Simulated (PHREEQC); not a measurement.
PHREEQC input (ion-association model, wateq4f.dat):

```
SOLUTION 1
  temp 35
  units mmol/kgw
  pH 7 charge
  Cl 24
  Cd 12
  Na 0.61
END
```

Output (species under 1e-08 mol/kgw left out):

```
Initial solution 1.

-----------------------------Solution composition------------------------------

	Elements           Molality       Moles

	Cd                1.200e-02   1.200e-02
	Cl                2.400e-02   2.400e-02
	Na                6.100e-04   6.100e-04

----------------------------Description of solution----------------------------

                                       pH  =   8.306      Charge balance
                                       pe  =   4.000
                        Activity of water  =   0.999
                 Ionic strength (mol/kgw)  =   2.325e-02
                       Mass of water (kg)  =   1.000e+00
                 Total alkalinity (eq/kg)  =   6.100e-04
                       Temperature (°C)  =  35.00
                  Electrical balance (eq)  =   1.260e-11
 Percent error, 100*(Cat-|An|)/(Cat+|An|)  =   0.00
                               Iterations  =   7
                                  Total H  = 1.110130e+02
                                  Total O  = 5.550683e+01

----------------------------Distribution of species----------------------------

                                               Log       Log       Log    mole V
   Species          Molality    Activity  Molality  Activity     Gamma  cm³/mol

   OH-             4.845e-06   4.149e-06    -5.315    -5.382    -0.067     (0)
   H2O             5.551e+01   9.995e-01     1.744    -0.000     0.000     18.12
Cd            1.200e-02
   Cd+2            5.699e-03   3.130e-03    -2.244    -2.505    -0.260     (0)
   CdCl+           5.388e-03   4.638e-03    -2.269    -2.334    -0.065     (0)
   CdOHCl          4.732e-04   4.757e-04    -3.325    -3.323     0.002     (0)
   CdCl2           2.994e-04   3.010e-04    -3.524    -3.521     0.002     (0)
   CdOH+           1.252e-04   1.078e-04    -3.902    -3.967    -0.065     (0)
   Cd2OH+3         5.642e-06   1.465e-06    -5.249    -5.834    -0.586     (0)
   CdCl3-          3.834e-06   3.301e-06    -5.416    -5.481    -0.065     (0)
   Cd(OH)2         5.677e-07   5.707e-07    -6.246    -6.244     0.002     (0)
Cl            2.400e-02
   Cl-             1.753e-02   1.502e-02    -1.756    -1.823    -0.067     (0)
   CdCl+           5.388e-03   4.638e-03    -2.269    -2.334    -0.065     (0)
   CdOHCl          4.732e-04   4.757e-04    -3.325    -3.323     0.002     (0)
   CdCl2           2.994e-04   3.010e-04    -3.524    -3.521     0.002     (0)
   CdCl3-          3.834e-06   3.301e-06    -5.416    -5.481    -0.065     (0)
Na            6.100e-04
   Na+             6.100e-04   5.262e-04    -3.215    -3.279    -0.064     (0)

------------------------------Saturation indices-------------------------------

  Phase               SI** log IAP   log K(308 K,   1 atm)

  Cd(gamma)       -23.66    -10.50   13.16  Cd
  Cd(OH)2           0.46     14.11   13.65  Cd(OH)2
  Cd(OH)2(a)        0.87     14.11   13.24  Cd(OH)2
  CdCl2            -5.36     -6.15   -0.79  CdCl2
  CdCl2:2.5H2O     -4.25     -6.15   -1.90  CdCl2:2.5H2O
  CdCl2:H2O        -4.40     -6.15   -1.75  CdCl2:H2O
  CdMetal         -23.57    -10.50   13.06  Cd
  CdOHCl            0.63      3.98    3.34  CdOHCl
  H2(g)           -24.61    -27.80   -3.19  H2
  H2O(g)           -1.26     -0.00    1.26  H2O
  Halite           -6.71     -5.10    1.60  NaCl
  Monteponite       0.93     14.11   13.18  CdO
  O2(g)           -30.69    -33.65   -2.96  O2

**For a gas, SI = log10(fugacity). Fugacity = pressure * phi / 1 atm.
  For ideal gases, phi = 1.
```

This is a speciation only: nothing precipitates in the calculation. Examples of supersaturated solids here: CdOHCl. Others may be too. Species that the database lacks are ignored. Rows of some solids may be left out of the saturation table. The pe isn't typed and stays at its default of 4, so the indices of metals, sulfur and redox gases mean little. Solids whose constants lack an enthalpy keep their 25 °C log K in the table.
